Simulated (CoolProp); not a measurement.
A simple Rankine cycle with R1234ze(E): condensing at 290.15 K, boiler at 2.85 MPa, turbine inlet 375.2 K, turbine efficiency 0.75, pump efficiency 0.8, no recuperator. Each further row changes one setting.

The numbers come from the reference Helmholtz-energy equation of state, Thol 2016 in CoolProp.

```json
[
 {"case": "as stated", "thermal efficiency (%)": "…", "net work (kJ/kg)": "25.2", "heat in (kJ/kg)": "213", "turbine exit temperature (K)": "306.1", "volume ratio over the turbine": "9.38"},
 {"case": "turbine inlet 395.2 K", "thermal efficiency (%)": "12.2", "net work (kJ/kg)": "29.8", "heat in (kJ/kg)": "244", "turbine exit temperature (K)": "333.9", "volume ratio over the turbine": "8.29"},
 {"case": "condensing temperature 282.15 K", "thermal efficiency (%)": "…", "net work (kJ/kg)": "…", "heat in (kJ/kg)": "…", "turbine exit temperature (K)": "300.1", "volume ratio over the turbine": "12.2"},
 {"case": "boiler pressure 1.99 MPa", "thermal efficiency (%)": "10.6", "net work (kJ/kg)": "24.6", "heat in (kJ/kg)": "233", "turbine exit temperature (K)": "327.7", "volume ratio over the turbine": "5.54"},
 {"case": "turbine efficiency 0.65", "thermal efficiency (%)": "10.1", "net work (kJ/kg)": "21.5", "heat in (kJ/kg)": "213", "turbine exit temperature (K)": "310.0", "volume ratio over the turbine": "9.54"}
]
```

**Question.** Some entries are withheld; supply them.

**Answer.** 
- as stated, thermal efficiency (%): 11.8
- condensing temperature 282.15 K, thermal efficiency (%): 13.0
- condensing temperature 282.15 K, net work (kJ/kg): 29.0
- condensing temperature 282.15 K, heat in (kJ/kg): 224
